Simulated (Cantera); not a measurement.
An isothermal, constant-pressure homogeneous reactor starts with C2H4 : O2 : N2 = 0.025 : 0.0021 : 1 (molar parts), at 1575 K and 1.00 atm. Integrator tolerance rtol = 1e-08.

Cantera simulation using GRI-Mech 3.0 (53 species, 325 reactions); the numbers are that mechanism's predictions, not measurements. GRI-Mech 3.0 was tuned for natural gas; its chemistry of ethylene as a main component is partial and can be far from experiment. GRI-Mech 3.0 stops at C3 and has no aromatics, soot or wall deposition, so with more carbon than oxygen in the feed, carbon stays in small species such as C2H2 where larger ones or solid carbon would form.

### Question
What does this change do: temperature 1575 to 1275 K?

### Answer
```csv
quantity,before,after
x(C2H4) at 70.0 s,7.61e-5 (gas-phase equilibrium 1.62e-5),0.00153 (gas-phase equilibrium 0.000459)
x(O2) at 70.0 s,<1e-12 (gas-phase equilibrium <1e-12),<1e-12 (gas-phase equilibrium <1e-12)
x(H2O2) at 70.0 s,<1e-12 (gas-phase equilibrium <1e-12),<1e-12 (gas-phase equilibrium <1e-12)
x(H2) at 70.0 s,0.0253 (gas-phase equilibrium 0.0255),0.0197 (gas-phase equilibrium 0.0204)
x(CH2O) at 70.0 s,4.41e-11 (gas-phase equilibrium 4.45e-11),9.18e-11 (gas-phase equilibrium 3.92e-11)
x(CH2CO) at 70.0 s,1.24e-9 (gas-phase equilibrium 5.68e-10),5.88e-8 (gas-phase equilibrium 1.44e-9)
```
